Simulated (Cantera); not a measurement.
Cantera with NASA thermochemical tables; ideal gases at 1 bar, condensed phases pure. Values are per mole of reaction as written; species without (g) are pure solids or liquids, kept so even where they would boil at 1 bar. VN, VO: taken at fixed stoichiometry.

**Question.** Between 1750 and 2125 K, where is each reaction favourable under standard conditions?
- 2 VO + N2O(g) → V2O3 + N2(g)
- 10 N(g) + V2O4 → 4 N2O(g) + 2 VN
- 4 O(g) + VN → NO2(g) + VO2(g)

**Answer.** 
- 2 VO + N2O(g) → V2O3 + N2(g): ΔG° is -424 kJ at 1750 K and -416 kJ at 2125 K; it stays negative (K > 1). ΔH° is -552 kJ and ΔS° -64 J/K at 2125 K.
- 10 N(g) + V2O4 → 4 N2O(g) + 2 VN: ΔG° is -2067 kJ at 1750 K and -1743 kJ at 2125 K; it stays negative (K > 1). ΔH° is -3612 kJ and ΔS° -880 J/K at 2125 K.
- 4 O(g) + VN → NO2(g) + VO2(g): ΔG° is -611 kJ at 1750 K and -521 kJ at 2125 K; it stays negative (K > 1). ΔH° is -1036 kJ and ΔS° -242 J/K at 2125 K.
